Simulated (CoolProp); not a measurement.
Saturated liquid density (kg/m³) of CF3OCH3 (HFE-143m): the reference equation beside estimates from Tc = 377.9 K, pc = 36.45 bar, ω = 0.289. Rackett uses Z = 0.29056 − 0.08775 ω.

Values from CoolProp's reference Helmholtz-energy equation of state, Akasaka 2012.

```json
[
 {"T (K)": "296.9", "reference": "1096", "Rackett": "1029", "van der Waals": "608.3", "Peng-Robinson": "…"},
 {"T (K)": "300.2", "reference": "…", "Rackett": "1018", "van der Waals": "602.1", "Peng-Robinson": "1021"},
 {"T (K)": "303.5", "reference": "1074", "Rackett": "1008", "van der Waals": "595.9", "Peng-Robinson": "1009"},
 {"T (K)": "306.9", "reference": "1062", "Rackett": "996.7", "van der Waals": "589.2", "Peng-Robinson": "994.9"},
 {"T (K)": "310.2", "reference": "1050", "Rackett": "985.7", "van der Waals": "…", "Peng-Robinson": "981.2"},
 {"T (K)": "313.5", "reference": "1038", "Rackett": "974.4", "van der Waals": "575.8", "Peng-Robinson": "…"},
 {"T (K)": "316.8", "reference": "1025", "Rackett": "962.8", "van der Waals": "568.9", "Peng-Robinson": "…"},
 {"T (K)": "320.1", "reference": "1013", "Rackett": "950.9", "van der Waals": "561.7", "Peng-Robinson": "937.2"},
 {"T (K)": "323.5", "reference": "999.0", "Rackett": "938.4", "van der Waals": "554.1", "Peng-Robinson": "920.9"},
 {"T (K)": "326.8", "reference": "985.3", "Rackett": "925.8", "van der Waals": "546.5", "Peng-Robinson": "904.5"},
 {"T (K)": "330.1", "reference": "971.1", "Rackett": "912.7", "van der Waals": "538.6", "Peng-Robinson": "887.4"},
 {"T (K)": "333.4", "reference": "956.4", "Rackett": "899.3", "van der Waals": "530.5", "Peng-Robinson": "869.5"}
]
```

### Question
Some entries are withheld; supply them.

### Answer

- 296.9, Peng-Robinson: 1034
- 300.2, reference: 1085
- 310.2, van der Waals: 582.6
- 313.5, Peng-Robinson: 967.1
- 316.8, Peng-Robinson: 952.4

Absolute difference from the reference over all 12 rows, mean and median: Rackett 6.1 and 6.1 %, van der Waals 44.5 and 44.5 %, Peng-Robinson 7.1 and 7.0 %.
